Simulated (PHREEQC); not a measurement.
Solution (20 °C): 190 mmol/kgw HCl, 0.8 mmol/kgw LiCl and 0.057 mmol/kgw MgSO4. Closed to the air; pH follows from the charge balance.

The numbers come from PHREEQC with the ion-association model, wateq4f.dat.

```
quantity                      before    after
---------------------------  -------  -------
pH                              0.82     0.82
MgSO4 (mol/kgw)              1.04e-8  4.17e-8
SI of Epsomite (MgSO4:7H2O)    -8.12    -7.52
SI of Brucite (Mg(OH)2)       -20.25   -19.95
```

Task: Which change was made?
A. temperature from 20 to 50 °C
B. LiCl left out
C. MgSO4 from 5.7e-05 to 0.000114 mol/kgw
D. diluted 5-fold with water

Result: C, MgSO4 from 5.7e-05 to 0.000114 mol/kgw

Precipitation was switched off in this run.
